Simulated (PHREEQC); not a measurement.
PHREEQC input (ion-association model, wateq4f.dat):

```
SOLUTION 1
  temp 25
  units mol/kgw
  pH 7 charge
  C(4) 0.0024
  Li 0.0048
  S(6) 0.00022
  N(-3) 0.00022
END
```

Output (species under 1e-10 mol/kgw left out):

```
Initial solution 1.

-----------------------------Solution composition------------------------------

	Elements           Molality       Moles

	C(4)              2.400e-03   2.400e-03
	Li                4.800e-03   4.800e-03
	N(-3)             2.200e-04   2.200e-04
	S(6)              2.200e-04   2.200e-04

----------------------------Description of solution----------------------------

                                       pH  =  10.526      Charge balance
                                       pe  =   4.000
                        Activity of water  =   1.000
                 Ionic strength (mol/kgw)  =   6.631e-03
                       Mass of water (kg)  =   1.000e+00
                 Total alkalinity (eq/kg)  =   4.580e-03
                       Total CO2 (mol/kg)  =   2.400e-03
                       Temperature (°C)  =  25.00
                  Electrical balance (eq)  =   4.716e-18
 Percent error, 100*(Cat-|An|)/(Cat+|An|)  =   0.00
                               Iterations  =   9
                                  Total H  = 1.110143e+02
                                  Total O  = 5.551466e+01

----------------------------Distribution of species----------------------------

                                               Log       Log       Log    mole V
   Species          Molality    Activity  Molality  Activity     Gamma  cm³/mol

   OH-             3.664e-04   3.357e-04    -3.436    -3.474    -0.038     (0)
   H2O             5.551e+01   9.999e-01     1.744    -0.000     0.000     18.07
C(4)          2.400e-03
   CO3-2           1.606e-03   1.149e-03    -2.794    -2.940    -0.145     (0)
   HCO3-           7.944e-04   7.307e-04    -3.100    -3.136    -0.036     (0)
   CO2             4.892e-08   4.899e-08    -7.311    -7.310     0.001     (0)
Li            4.800e-03
   Li+             4.797e-03   4.417e-03    -2.319    -2.355    -0.036     (0)
   LiSO4-          3.243e-06   2.981e-06    -5.489    -5.526    -0.037     (0)
N(-3)         2.200e-04
   NH3             2.081e-04   2.081e-04    -3.682    -3.682     0.000     (0)
   NH4+            1.187e-05   1.089e-05    -4.926    -4.963    -0.037     (0)
   NH4SO4-         2.359e-08   2.168e-08    -7.627    -7.664    -0.037     (0)
S(6)          2.200e-04
   SO4-2           2.167e-04   1.546e-04    -3.664    -3.811    -0.147     (0)
   LiSO4-          3.243e-06   2.981e-06    -5.489    -5.526    -0.037     (0)
   NH4SO4-         2.359e-08   2.168e-08    -7.627    -7.664    -0.037     (0)

------------------------------Saturation indices-------------------------------

  Phase               SI** log IAP   log K(298 K,   1 atm)

  CO2(g)           -5.84     -7.31   -1.47  CO2
  H2(g)           -29.05    -32.20   -3.15  H2
  H2O(g)           -1.51     -0.00    1.51  H2O
  NH3(g)           -5.45     -3.68    1.77  NH3
  O2(g)           -25.09    -27.98   -2.89  O2

**For a gas, SI = log10(fugacity). Fugacity = pressure * phi / 1 atm.
  For ideal gases, phi = 1.
```

This is a speciation only: nothing precipitates in the calculation. Species that the database lacks are ignored. Rows of some solids may be left out of the saturation table. The pe isn't typed and stays at its default of 4, so the indices of metals, sulfur and redox gases mean little.
